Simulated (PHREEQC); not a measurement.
Nickel, zinc or cadmium bath

Solution (25 °C): 0.037 mol/kgw ZnSO4 and 0.013 mol/kgw NaOH. It is in equilibrium with CO2 at log p = -2 (atm). Otherwise closed; pH follows from the charge balance.

Computed with PHREEQC (ion-association model, wateq4f.dat).

Give the saturation index SI = log(IAP/K) of Zincite(c) (ZnO), ZnCO3:H2O (ZnCO3:H2O), before anything precipitates. Which could form?

Zincite(c) +1.15; ZnCO3:H2O +2.41. Supersaturated: Zincite(c), ZnCO3:H2O. (pH 7.23.)
